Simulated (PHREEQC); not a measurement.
Synthetic water in mmol/kgw, 20 °C, pH 6.91, pe 11.9: Na 0.3; K 0.0107; Ca 0.391; Mg 0.247; Cl 0.634; S(6) 0.118; Alkalinity (meq/kgw) 0.71; Si 0.0157; B 0.00862; Cd 0.00129; Br 0.000841.

Valence states are taken as typed.

Model: ion-association model, phreeqc.dat, run in PHREEQC.

Question: Give the saturation index SI = log(IAP/K) of Cd(OH)2 (Cd(OH)2), Chalcedony (SiO2), Otavite (CdCO3), before anything precipitates. Which could form?

Answer: Cd(OH)2 -5.85; Chalcedony -1.19; Otavite -0.56. All of them are undersaturated. (pH 6.91.)

A positive SI says that a solid can form, not how fast.
